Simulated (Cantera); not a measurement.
Cantera with NASA thermochemical tables; ideal gases at 1 bar, condensed phases pure. Values are per mole of reaction as written; species without (g) are pure solids or liquids, kept so even where they would boil at 1 bar.

**Question.** Between 2225 and 2400 K, where is each reaction favourable under standard conditions?
- 2 TiCl3(g) + C2H2(g) → 2 CHCl3(g) + 2 Ti

**Answer.** 
- 2 TiCl3(g) + C2H2(g) → 2 CHCl3(g) + 2 Ti: ΔG° is 1024 kJ at 2225 K and 1048 kJ at 2400 K; it stays positive (K < 1). ΔH° is 729 kJ and ΔS° -133 J/K at 2400 K.
